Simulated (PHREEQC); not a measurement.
Dissolve 3.8 mmol/kgw HF, 0.063 mmol/kgw NH4F and 15 mmol/kgw H3PO4 at 10 °C. It is in equilibrium with CO2 at log p = -1 (atm). Otherwise closed; pH follows from the charge balance.

Equilibrium calculation in PHREEQC: ion-association model, phreeqc.dat.

| quantity | before | after |
|---|---|---|
| pH | 2.11 | 6.54 |
| ionic strength (mol/kgw) | 0.00849 | 0.0336 |
| H2PO4- (mol/kgw) | 0.00806 | 0.0113 |
| H3PO4 (mol/kgw) | 0.00694 | 3.37e-7 |
| HF (mol/kgw) | 0.00343 | 1.08e-6 |
| F- (mol/kgw) | 0.000423 | 0.00386 |

Problem. What was changed between the two runs?
A) HF replaced by NaF at the same molality
B) H3PO4 replaced by K2HPO4 at the same molality
C) diluted 2-fold with water

Solution. B, H3PO4 replaced by K2HPO4 at the same molality

Precipitation was switched off in this run. Away from 25 °C the constants follow the database's enthalpies or fits; those with neither stay at their 25 °C values.
